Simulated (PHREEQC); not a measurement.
0.1 g of hydrous ferric oxide (600 m²/g; 0.2 weak and 0.005 strong sites per Fe, Dzombak-Morel constants, diffuse double layer) in 1 kg of water with 0.1 mol/kgw of an inert sodium salt and 1.5e-06 mol CdCl2, at 25 °C; the pH is set by adding NaOH or the inert anion's acid. O2 is buffered at 0.21 atm. CO2 from the air is kept out. Nothing may precipitate in this run.

Model: ion-association model, wateq4f.dat, run in PHREEQC.

```json
[
 {"pH": "4", "Cd sorbed (%)": "0.0", "surface charge σ (C/m²)": "0.321", "surface potential ψ (mV)": "147"},
 {"pH": "4.5", "Cd sorbed (%)": "0.0", "surface charge σ (C/m²)": "0.272", "surface potential ψ (mV)": "138"},
 {"pH": "5", "Cd sorbed (%)": "0.2", "surface charge σ (C/m²)": "0.215", "surface potential ψ (mV)": "126"},
 {"pH": "5.5", "Cd sorbed (%)": "1.4", "surface charge σ (C/m²)": "0.159", "surface potential ψ (mV)": "111"},
 {"pH": "6", "Cd sorbed (%)": "9.4", "surface charge σ (C/m²)": "0.111", "surface potential ψ (mV)": "93"},
 {"pH": "6.5", "Cd sorbed (%)": "41.3", "surface charge σ (C/m²)": "0.074", "surface potential ψ (mV)": "74"},
 {"pH": "7", "Cd sorbed (%)": "82.5", "surface charge σ (C/m²)": "0.045", "surface potential ψ (mV)": "53"},
 {"pH": "7.5", "Cd sorbed (%)": "97.2", "surface charge σ (C/m²)": "0.023", "surface potential ψ (mV)": "30"},
 {"pH": "8", "Cd sorbed (%)": "99.6", "surface charge σ (C/m²)": "0.004", "surface potential ψ (mV)": "6"},
 {"pH": "8.5", "Cd sorbed (%)": "100.0", "surface charge σ (C/m²)": "-0.013", "surface potential ψ (mV)": "-18"},
 {"pH": "9", "Cd sorbed (%)": "100.0", "surface charge σ (C/m²)": "-0.034", "surface potential ψ (mV)": "-42"},
 {"pH": "9.5", "Cd sorbed (%)": "100.0", "surface charge σ (C/m²)": "-0.059", "surface potential ψ (mV)": "-64"},
 {"pH": "10", "Cd sorbed (%)": "100.0", "surface charge σ (C/m²)": "-0.093", "surface potential ψ (mV)": "-85"}
]
```
